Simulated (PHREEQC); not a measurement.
PHREEQC input (ion-association model, phreeqc.dat):

```
SOLUTION 1
  temp 25
  units mmol/kgw
  pH 7 charge
  K 2
  Si 0.0011
END
```

Output (species under 1e-08 mol/kgw left out):

```
Initial solution 1.

-----------------------------Solution composition------------------------------

	Elements           Molality       Moles

	K                 2.000e-03   2.000e-03
	Si                1.100e-06   1.100e-06

----------------------------Description of solution----------------------------

                                       pH  =  11.274      Charge balance
                                       pe  =   4.000
    Specific Conductance (µS/cm,  25°C)  = 524
                        Density (g/cm³)  =   0.99715
                               Volume (L)  =   1.00298
                        Activity of water  =   1.000
                 Ionic strength (mol/kgw)  =   2.000e-03
                       Mass of water (kg)  =   1.000e+00
                 Total alkalinity (eq/kg)  =   2.000e-03
                       Temperature (°C)  =  25.00
                  Electrical balance (eq)  =   2.168e-18
 Percent error, 100*(Cat-|An|)/(Cat+|An|)  =   0.00
                               Iterations  =  10
                                  Total H  = 1.110144e+02
                                  Total O  = 5.550822e+01

----------------------------Distribution of species----------------------------

                                               Log       Log       Log    mole V
   Species          Molality    Activity  Molality  Activity     Gamma  cm³/mol

   OH-             1.999e-03   1.902e-03    -2.699    -2.721    -0.022     -4.09
   H2O             5.551e+01   9.999e-01     1.744    -0.000     0.000     18.07
K             2.000e-03
   K+              2.000e-03   1.903e-03    -2.699    -2.721    -0.022      9.02
Si            1.100e-06
   H3SiO4-         1.049e-06   9.978e-07    -5.979    -6.001    -0.022     27.99
   H4SiO4          3.600e-08   3.602e-08    -7.444    -7.443     0.000     52.08
   H2SiO4-2        1.549e-08   1.275e-08    -7.810    -7.894    -0.085     (0)

------------------------------Saturation indices-------------------------------

  Phase               SI** log IAP   log K(298 K,   1 atm)

  Chalcedony       -3.89     -7.44   -3.55  SiO2
  H2(g)           -30.60    -33.70   -3.10  H2
  H2O(g)           -1.50     -0.00    1.50  H2O
  O2(g)           -22.09    -24.98   -2.89  O2
  Quartz           -3.46     -7.44   -3.98  SiO2
  SiO2(a)          -4.73     -7.44   -2.71  SiO2

**For a gas, SI = log10(fugacity). Fugacity = pressure * phi / 1 atm.
  For ideal gases, phi = 1.
```

Precipitation was switched off in this run. Complexes and solids missing from the database can't appear. Rows of some solids may be left out of the saturation table. The pe isn't typed and stays at its default of 4, so the indices of metals, sulfur and redox gases mean little.
